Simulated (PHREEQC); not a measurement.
PHREEQC input (ion-association model, phreeqc.dat):

```
SOLUTION 1
  temp 25
  units mol/kgw
  pH 7 charge
  F 0.035896
  Na 0.00059
  Si 5.1e-05
  N(-3) 0.000102
END
```

Output (species under 1e-08 mol/kgw left out):

```
Initial solution 1.

-----------------------------Solution composition------------------------------

	Elements           Molality       Moles

	F                 3.590e-02   3.590e-02
	N(-3)             1.020e-04   1.020e-04
	Na                5.900e-04   5.900e-04
	Si                5.100e-05   5.100e-05

----------------------------Description of solution----------------------------

                                       pH  =   2.351      Charge balance
                                       pe  =   4.000
    Specific Conductance (µS/cm,  25°C)  = 1868
                        Density (g/cm³)  =   0.99740
                               Volume (L)  =   1.00335
                        Activity of water  =   0.999
                 Ionic strength (mol/kgw)  =   5.524e-03
                       Mass of water (kg)  =   1.000e+00
                 Total alkalinity (eq/kg)  =  -3.520e-02
                       Temperature (°C)  =  25.00
                  Electrical balance (eq)  =  -3.442e-18
 Percent error, 100*(Cat-|An|)/(Cat+|An|)  =  -0.00
                               Iterations  =  11
                                  Total H  = 1.110478e+02
                                  Total O  = 5.550622e+01

----------------------------Distribution of species----------------------------

                                               Log       Log       Log    mole V
   Species          Molality    Activity  Molality  Activity     Gamma  cm³/mol

   H+              4.782e-03   4.452e-03    -2.320    -2.351    -0.031      0.00
   H2O             5.551e+01   9.993e-01     1.744    -0.000     0.000     18.07
F             3.590e-02
   HF              2.967e-02   2.971e-02    -1.528    -1.527     0.001     12.50
   F-              4.822e-03   4.449e-03    -2.317    -2.352    -0.035     -1.28
   HF2-            5.490e-04   5.071e-04    -3.260    -3.295    -0.034     22.10
   SiF6-2          5.100e-05   3.736e-05    -4.292    -4.428    -0.135     42.73
   NaF             1.392e-06   1.393e-06    -5.856    -5.856     0.001      7.26
N(-3)         1.020e-04
   NH4+            1.020e-04   9.395e-05    -3.991    -4.027    -0.036     18.00
Na            5.900e-04
   Na+             5.886e-04   5.443e-04    -3.230    -3.264    -0.034     -1.42
   NaF             1.392e-06   1.393e-06    -5.856    -5.856     0.001      7.26
Si            5.100e-05
   SiF6-2          5.100e-05   3.736e-05    -4.292    -4.428    -0.135     42.73

------------------------------Saturation indices-------------------------------

  Phase               SI** log IAP   log K(298 K,   1 atm)

  Chalcedony       -7.54    -11.09   -3.55  SiO2
  H2(g)           -12.75    -15.85   -3.10  H2
  H2O(g)           -1.50     -0.00    1.50  H2O
  NH3(g)          -12.72    -10.92    1.80  NH3
  O2(g)           -57.78    -60.67   -2.89  O2
  Quartz           -7.11    -11.09   -3.98  SiO2
  SiO2(a)          -8.38    -11.09   -2.71  SiO2

**For a gas, SI = log10(fugacity). Fugacity = pressure * phi / 1 atm.
  For ideal gases, phi = 1.
```

This is a speciation only: nothing precipitates in the calculation. SiF6-2 is the database's only silicon fluoride. Rows of some solids may be left out of the saturation table. The pe isn't typed and stays at its default of 4, so the indices of metals, sulfur and redox gases mean little. The printed conductance leaves out ions that have no diffusion coefficient in the database.
